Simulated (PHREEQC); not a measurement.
0.027 mol of Pyrite (FeS2) reacts with 1 kg of water at 25 °C by the database's rate law, with log area 2 (m² per mol), exponents 0.67, 0.5 (O2) and -0.11 (H+). O2 is buffered at 0.21 atm. CO2 from the air is kept out. Nothing may precipitate in this run.

Model: ion-association model, phreeqc.dat, run in PHREEQC.

Predict dissolved Fe (mol/kgw), dissolved S (mol/kgw) at time (s) = 687500, 937500.


```tsv
time (s)	dissolved Fe (mol/kgw)	dissolved S (mol/kgw)
687500	0.000464	0.000927
937500	0.000616	0.00123
```

Along this series the solution becomes supersaturated in solids that the run did not let form, among them Goethite. Species that the database lacks are ignored.
